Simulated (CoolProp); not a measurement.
The fluid at 298.15 K and 0.0153 MPa expands adiabatically to 0.00372 MPa with isentropic efficiency 1. The same conditions are run with several fluids, on thermodynamics alone (safety and materials aside).

Model: reference Helmholtz-energy equation of state of each fluid (R1336mzz(Z): McLinden 2020; isohexane: Lemmon 2006; R1234yf: Lemmon 2022; isobutene: Lemmon 2005; R407C: Lemmon 2003), in CoolProp. Blends and air are pseudo-pure fits.

```
fluid        work (kJ/kg)  final temperature (K)  final density (kg/m³)
-----------  ------------  ---------------------  ---------------------
R1336mzz(Z)          20.3                  272.7                  0.270
isohexane             ___                    ___                  0.142
R1234yf               ___                  264.2                  0.193
isobutene            58.2                  259.2                    ___
R407C                 ___                    ___                  0.154
```

What belongs in the gaps?


- isohexane, work (kJ/kg): 38.7
- isohexane, final temperature (K): 273.3
- R1234yf, work (kJ/kg): 28.9
- isobutene, final density (kg/m³): 0.0970
- R407C, work (kJ/kg): 37.3
- R407C, final temperature (K): 250.1
